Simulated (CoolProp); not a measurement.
R1123 at 298.15 K and 1.21 MPa is compressed adiabatically to 3.14 MPa with isentropic efficiency 0.75. Each further row changes one setting.

Computed with CoolProp (reference Helmholtz-energy equation of state, Akasaka 2020).

```json
[
 {"case": "as stated", "work (kJ/kg)": "33.1", "final temperature (K)": "[?]", "final density (kg/m³)": "114"},
 {"case": "efficiency 1", "work (kJ/kg)": "24.8", "final temperature (K)": "[?]", "final density (kg/m³)": "[?]"},
 {"case": "efficiency 0.65", "work (kJ/kg)": "[?]", "final temperature (K)": "[?]", "final density (kg/m³)": "[?]"}
]
```

Problem. Some entries are withheld; supply them.

Solution. 
- as stated, final temperature (K): 351.4
- efficiency 1, final temperature (K): 344.6
- efficiency 1, final density (kg/m³): 120
- efficiency 0.65, work (kJ/kg): 38.2
- efficiency 0.65, final temperature (K): 355.6
- efficiency 0.65, final density (kg/m³): 111
